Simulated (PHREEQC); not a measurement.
PHREEQC input (ion-association model, phreeqc.dat):

```
SOLUTION 1
  temp 30
  units mg/kgw
  pH 3.46
  pe 11.7
  Na 239
  K 0.93
  Ca 360
  Mg 37.4
  Cl 242
  S(6) 1250 as SO4
  Zn 2.11
END
```

Output (species under 1e-10 mol/kgw left out):

```
Initial solution 1.

-----------------------------Solution composition------------------------------

	Elements           Molality       Moles

	Ca                8.982e-03   8.982e-03
	Cl                6.826e-03   6.826e-03
	K                 2.378e-05   2.378e-05
	Mg                1.538e-03   1.538e-03
	Na                1.040e-02   1.040e-02
	S(6)              1.301e-02   1.301e-02
	Zn                3.228e-05   3.228e-05

----------------------------Description of solution----------------------------

                                       pH  =   3.460
                                       pe  =  11.700
    Specific Conductance (µS/cm,  30°C)  = 3202
                        Density (g/cm³)  =   0.99760
                               Volume (L)  =   1.00454
                        Activity of water  =   0.999
                 Ionic strength (mol/kgw)  =   4.247e-02
                       Mass of water (kg)  =   1.000e+00
                 Total alkalinity (eq/kg)  =  -6.163e-04
                       Temperature (°C)  =  30.00
                  Electrical balance (eq)  =  -7.090e-04
 Percent error, 100*(Cat-|An|)/(Cat+|An|)  =  -1.38
                               Iterations  =   5
                                  Total H  = 1.110130e+02
                                  Total O  = 5.555827e+01

----------------------------Distribution of species----------------------------

                                               Log       Log       Log    mole V
   Species          Molality    Activity  Molality  Activity     Gamma  cm³/mol

   H+              4.035e-04   3.467e-04    -3.394    -3.460    -0.066      0.00
   H2O             5.551e+01   9.994e-01     1.744    -0.000     0.000     18.09
Ca            8.982e-03
   Ca+2            6.391e-03   3.133e-03    -2.194    -2.504    -0.310    -17.60
   CaSO4           2.583e-03   2.608e-03    -2.588    -2.584     0.004      7.68
   CaHSO4+         7.723e-06   6.404e-06    -5.112    -5.194    -0.081     (0)
Cl            6.826e-03
   Cl-             6.826e-03   5.621e-03    -2.166    -2.250    -0.084     18.36
   ZnCl+           2.250e-07   1.857e-07    -6.648    -6.731    -0.083     -9.35
   ZnCl2           1.104e-09   1.115e-09    -8.957    -8.953     0.004     92.92
K             2.378e-05
   K+              2.300e-05   1.891e-05    -4.638    -4.723    -0.085      9.31
   KSO4-           7.812e-07   6.534e-07    -6.107    -6.185    -0.078     34.38
Mg            1.538e-03
   Mg+2            9.642e-04   4.829e-04    -3.016    -3.316    -0.300    -21.52
   MgSO4           5.741e-04   5.798e-04    -3.241    -3.237     0.004      6.01
Na            1.040e-02
   Na+             1.016e-02   8.459e-03    -1.993    -2.073    -0.080     -0.99
   NaSO4-          2.360e-04   1.974e-04    -3.627    -3.705    -0.078     15.12
S(6)          1.301e-02
   SO4-2           9.393e-03   4.513e-03    -2.027    -2.346    -0.318     15.75
   CaSO4           2.583e-03   2.608e-03    -2.588    -2.584     0.004      7.68
   MgSO4           5.741e-04   5.798e-04    -3.241    -3.237     0.004      6.01
   NaSO4-          2.360e-04   1.974e-04    -3.627    -3.705    -0.078     15.12
   HSO4-           2.051e-04   1.700e-04    -3.688    -3.769    -0.081     40.74
   ZnSO4           1.075e-05   1.086e-05    -4.969    -4.964     0.004     20.97
   CaHSO4+         7.723e-06   6.404e-06    -5.112    -5.194    -0.081     (0)
   Zn(SO4)2-2      8.112e-07   3.835e-07    -6.091    -6.416    -0.325     -8.27
   KSO4-           7.812e-07   6.534e-07    -6.107    -6.185    -0.078     34.38
Zn            3.228e-05
   Zn+2            2.049e-05   9.882e-06    -4.688    -5.005    -0.317    -25.20
   ZnSO4           1.075e-05   1.086e-05    -4.969    -4.964     0.004     20.97
   Zn(SO4)2-2      8.112e-07   3.835e-07    -6.091    -6.416    -0.325     -8.27
   ZnCl+           2.250e-07   1.857e-07    -6.648    -6.731    -0.083     -9.35
   ZnCl2           1.104e-09   1.115e-09    -8.957    -8.953     0.004     92.92

------------------------------Saturation indices-------------------------------

  Phase               SI** log IAP   log K(303 K,   1 atm)

  Gypsum           -0.27     -4.85   -4.58  CaSO4:2H2O
  H2(g)           -30.38    -33.49   -3.11  H2
  H2O(g)           -1.38     -0.00    1.38  H2O
  Halite           -5.90     -4.32    1.57  NaCl
  O2(g)           -20.88    -23.81   -2.93  O2
  Sylvite          -7.90     -6.97    0.92  KCl
  Zn(OH)2(e)       -9.59      1.91   11.50  Zn(OH)2

**For a gas, SI = log10(fugacity). Fugacity = pressure * phi / 1 atm.
  For ideal gases, phi = 1.
```

This is a speciation only: nothing precipitates in the calculation. Rows of some solids may be left out of the saturation table.
